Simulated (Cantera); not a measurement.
Charge: 1 mol TiN, 0.23 mol O2, 3.3 mol H2, at 1330 Pa.

Equilibrium computed with Cantera from the NASA thermochemical tables; the gas is ideal and each condensed phase is pure. Candidate condensed phases: H2O, Ti, TiN, TiO, TiO2, Ti2O3, Ti3O5, Ti4O7; 27 gas species. Mutual solubility and eutectic melting of coexisting phases are not modelled. TiN: taken at fixed stoichiometry. Equilibrium is a limit: real reactors are often held back by kinetics, nucleation or transport.

**Question.** At 1900 K, list the 4 most abundant gas species with their mole fractions, and the condensed phases.

**Answer.** H2 0.949, N2 0.0442, H 0.00669, H2O 0.000258. Condensed: TiN(s) + Ti2O3(s).
